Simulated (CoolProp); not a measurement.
A single-stage vapour-compression cycle with the fluid: evaporating at 194.15 K (dew point), condensing at 226.15 K (bubble point), superheat 0 K, subcooling 2 K, compressor efficiency 0.8, no pressure losses. The same conditions are run with several fluids, on thermodynamics alone (safety and materials aside).

Computed with CoolProp (reference Helmholtz-energy equation of state of each fluid (ethylene: Smukala 2000; R13: Platzer 1990; propylene: Lemmon 2013; CHF3 (R23): Penoncello 2003; nitrous oxide: Lemmon 2006; R22: Kamei 1995)). The equations of Platzer and Polt are older, rougher fits.

Rank ethylene, R13, propylene, CHF3 (R23), nitrous oxide, R22 by cooling COP, highest first.

propylene (4.35), R22 (4.28), R13 (4.23), CHF3 (R23) (4.18), nitrous oxide (4.13), ethylene (4.06)

```csv
fluid,pressure ratio,discharge temperature (K),refrigerating effect (kJ/kg),volumetric capacity (kJ/m³)
ethylene,3.29,268.9,365,2450
R13,4.07,252.2,120,939
propylene,5.59,268.1,407,200
CHF3 (R23),4.49,271.8,198,1090
nitrous oxide,4.20,290.1,310,1520
R22,6.74,285.7,224,135
```
